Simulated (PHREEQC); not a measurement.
PHREEQC input (ion-association model, wateq4f.dat):

```
SOLUTION 1
  temp 20
  units mol/kgw
  pH 7 charge
  Cl 0.0222
  N(-3) 0.0116
  Na 0.0024
  K 0.0106
END
```

Output (species under 1e-10 mol/kgw left out):

```
Initial solution 1.

-----------------------------Solution composition------------------------------

	Elements           Molality       Moles

	Cl                2.220e-02   2.220e-02
	K                 1.060e-02   1.060e-02
	N(-3)             1.160e-02   1.160e-02
	Na                2.400e-03   2.400e-03

----------------------------Description of solution----------------------------

                                       pH  =   8.878      Charge balance
                                       pe  =   4.000
                        Activity of water  =   0.999
                 Ionic strength (mol/kgw)  =   2.221e-02
                       Mass of water (kg)  =   1.000e+00
                 Total alkalinity (eq/kg)  =   2.400e-03
                       Temperature (°C)  =  20.00
                  Electrical balance (eq)  =  -1.885e-16
 Percent error, 100*(Cat-|An|)/(Cat+|An|)  =  -0.00
                               Iterations  =   7
                                  Total H  = 1.110564e+02
                                  Total O  = 5.550622e+01

----------------------------Distribution of species----------------------------

                                               Log       Log       Log    mole V
   Species          Molality    Activity  Molality  Activity     Gamma  cm³/mol

   OH-             5.935e-06   5.118e-06    -5.227    -5.291    -0.064     (0)
   H+              1.495e-09   1.326e-09    -8.825    -8.878    -0.052      0.00
   H2O             5.551e+01   9.992e-01     1.744    -0.000     0.000     18.05
Cl            2.220e-02
   Cl-             2.220e-02   1.916e-02    -1.654    -1.718    -0.064     (0)
K             1.060e-02
   K+              1.060e-02   9.147e-03    -1.975    -2.039    -0.064     (0)
N(-3)         1.160e-02
   NH4+            9.206e-03   7.977e-03    -2.036    -2.098    -0.062     (0)
   NH3             2.394e-03   2.394e-03    -2.621    -2.621     0.000     (0)
Na            2.400e-03
   Na+             2.400e-03   2.084e-03    -2.620    -2.681    -0.061     (0)

------------------------------Saturation indices-------------------------------

  Phase               SI** log IAP   log K(293 K,   1 atm)

  H2(g)           -25.76    -28.88   -3.13  H2
  H2O(g)           -1.64     -0.00    1.64  H2O
  Halite           -5.97     -4.40    1.57  NaCl
  NH3(g)           -4.49     -2.62    1.87  NH3
  O2(g)           -33.40    -36.26   -2.85  O2

**For a gas, SI = log10(fugacity). Fugacity = pressure * phi / 1 atm.
  For ideal gases, phi = 1.
```

No solid was allowed to form. Species that the database lacks are ignored. Rows of some solids may be left out of the saturation table. The pe isn't typed and stays at its default of 4, so the indices of metals, sulfur and redox gases mean little.
